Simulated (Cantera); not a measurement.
What does this Cantera script print?

```python
import numpy as np
import cantera as ct

gas = ct.Solution("gri30.yaml")
gas.TPX = 725, 300000, {'C2H6': 1, 'O2': 4.67, 'N2': 17.5}
inlet = ct.Reservoir(gas, clone=True)
gas.equilibrate("HP")  # start burning
reactor = ct.IdealGasConstPressureReactor(gas, energy="on", clone=False)
exhaust = ct.Reservoir(gas, clone=True)
tau = [0.28, 0.11, 0.042, 0.016, 0.0061, 0.0023, 0.00089, 0.00034, 0.00013, 5e-05][0]
for a, b in ((inlet, reactor), (reactor, exhaust)):
    ct.MassFlowController(a, b, mdot=lambda t: reactor.mass / tau)
net = ct.ReactorNet([reactor])
show = ['C2H6', 'O2', 'NO', 'H', 'CH2', 'CH3']

rows = []
print(f"{'tau/s':>10s}{'T/K':>9s}" + "".join(f"{s:>11s}" for s in show))
for tau in [0.28, 0.11, 0.042, 0.016, 0.0061, 0.0023, 0.00089, 0.00034, 0.00013, 5e-05]:
    net.initial_time = 0.0
    net.advance(30 * tau)
    before = gas.X
    net.advance(40 * tau)
    drift = np.max(np.abs(gas.X - before) / (gas.X + 1e-9))
    rows.append([gas.T, *gas[show].X, drift])
    print(f"{tau:10.3e}{gas.T:9.1f}" + "".join(f"{x:11.3e}" for x in gas[show].X))
```

It prints:

```
     tau/s      T/K       C2H6         O2         NO          H        CH2        CH3
 2.800e-01   2258.8  2.716e-08  4.695e-02  4.969e-03  1.083e-04  6.122e-09  9.379e-08
 1.100e-01   2260.5  6.785e-08  4.759e-02  3.717e-03  1.137e-04  1.543e-08  2.316e-07
 4.200e-02   2261.4  1.731e-07  4.834e-02  2.315e-03  1.256e-04  3.944e-08  5.717e-07
 1.600e-02   2258.8  4.379e-07  4.899e-02  1.266e-03  1.535e-04  9.798e-08  1.336e-06
 6.100e-03   2249.4  1.081e-06  4.958e-02  6.771e-04  2.237e-04  2.292e-07  2.815e-06
 2.300e-03   2228.5  2.592e-06  5.036e-02  3.744e-04  3.992e-04  4.986e-07  5.331e-06
 8.900e-04   2193.7  5.860e-06  5.157e-02  2.122e-04  7.716e-04  9.958e-07  9.644e-06
 3.400e-04   2142.4  1.325e-05  5.344e-02  1.173e-04  1.466e-03  1.944e-06  1.881e-05
 1.300e-04   2074.5  3.087e-05  5.630e-02  6.519e-05  2.518e-03  3.788e-06  4.030e-05
 5.000e-05   1987.0  7.987e-05  6.125e-02  3.495e-05  3.642e-03  7.744e-06  9.700e-05
```

Detailed kinetics in Cantera: GRI-Mech 3.0 (53 species, 325 reactions).
